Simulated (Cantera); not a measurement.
Input (Python, Cantera):

```python
import numpy as np
import cantera as ct

gas = ct.Solution("gri30.yaml")
gas.TP = 300, 101325
flame = ct.CounterflowDiffusionFlame(gas, width=0.02)
flame.fuel_inlet.X, flame.fuel_inlet.T = {'C2H6': 1}, 450
flame.oxidizer_inlet.X, flame.oxidizer_inlet.T = {'O2': 0.21, 'N2': 0.79}, 425
flame.set_refine_criteria(ratio=3, slope=0.12, curve=0.24, prune=0.03)
show = ['OH', 'H', 'NO', 'CO', 'C2H2']

rows = []
print(f"{'mdot':>8s}{'a_max':>10s}{'a_mean':>10s}{'Tmax/K':>9s}" + "".join(f"{s:>11s}" for s in show) + "   (peak mole fractions)")
for i, mdot in enumerate([0.25, 0.35, 0.49, 0.68, 0.95, 1.3, 1.8, 2.6, 3.6, 4.9]):  # kg/m2/s on the oxidiser side
    flame.oxidizer_inlet.mdot, flame.fuel_inlet.mdot = mdot, 1.1 * mdot
    flame.solve(loglevel=0, auto=(i == 0))
    if flame.T.max() < max(450, 425) + 100:
        print(f"{mdot:8.3g}  no burning solution found from the previous one")
        break
    dT = np.abs(np.gradient(flame.T, flame.grid))
    rows.append([flame.strain_rate("max"), flame.strain_rate("mean"), flame.T.max(),
                 *(flame.X[gas.species_index(s)].max() for s in show), max(dT[0], dT[-1]) / dT.max()])
    print(f"{mdot:8.3g}{rows[-1][0]:10.1f}{rows[-1][1]:10.1f}{rows[-1][2]:9.1f}" + "".join(f"{x:11.3e}" for x in rows[-1][3:-1]))
```

Output:

```
    mdot     a_max    a_mean   Tmax/K         OH          H         NO         CO       C2H2   (peak mole fractions)
    0.25     209.3      32.0   2073.2  7.728e-03  4.497e-03  2.517e-04  6.214e-02  4.032e-02
    0.35     281.9      44.8   2051.5  7.676e-03  4.797e-03  2.347e-04  6.188e-02  3.846e-02
    0.49     380.8      62.7   2031.3  7.621e-03  5.099e-03  2.167e-04  6.169e-02  3.661e-02
    0.68     511.5      87.0   2014.5  7.581e-03  5.403e-03  1.988e-04  6.173e-02  3.488e-02
    0.95     690.0     121.6   1993.7  7.432e-03  5.663e-03  1.764e-04  6.176e-02  3.284e-02
     1.3     913.5     166.4   1972.9  7.233e-03  5.865e-03  1.534e-04  6.205e-02  3.074e-02
     1.8    1221.8     230.4   1947.7  6.916e-03  5.992e-03  1.269e-04  6.268e-02  2.821e-02
     2.6    1698.2     332.7   1913.7  6.411e-03  5.988e-03  9.483e-05  6.393e-02  2.466e-02
     3.6    2272.4     460.7   1877.8  5.812e-03  5.802e-03  6.600e-05  6.578e-02  2.096e-02
     4.9    2982.7     627.1   1829.6  4.961e-03  5.280e-03  3.824e-05  6.830e-02  1.641e-02
```

Detailed kinetics in Cantera: GRI-Mech 3.0 (53 species, 325 reactions). GRI-Mech 3.0 has no aromatics or soot, which form on the fuel side of real flames. The maximum strain rate includes the flame's own expansion and is several times the mean.
